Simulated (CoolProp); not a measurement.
A single-stage vapour-compression cycle with CF3OCH3 (HFE-143m): evaporating at 259.15 K (dew point), condensing at 324.15 K (bubble point), superheat 5 K, subcooling 0 K, compressor efficiency 0.65, no pressure losses. Each further row changes one setting.

The numbers come from the reference Helmholtz-energy equation of state, Akasaka 2012 in CoolProp.

```tsv
case	cooling COP	pressure ratio	discharge temperature (K)	refrigerating effect (kJ/kg)	volumetric capacity (kJ/m³)
as stated	(withheld)	7.61	350.6	118	861
evaporating temperature 264.15 K	2.00	6.26	348.0	121	1070
condensing temperature 319.15 K	1.99	(withheld)	(withheld)	125	919
subcooling 5 K	1.87	7.61	350.6	125	920
superheat 15 K	1.79	7.61	361.4	127	(withheld)
compressor efficiency 0.55	1.48	7.61	(withheld)	118	861
```

Problem. Some entries are withheld; supply them.

Solution. 
- as stated, cooling COP: 1.75
- condensing temperature 319.15 K, pressure ratio: 6.72
- condensing temperature 319.15 K, discharge temperature (K): 344.9
- superheat 15 K, volumetric capacity (kJ/m³): 887
- compressor efficiency 0.55, discharge temperature (K): 360.9
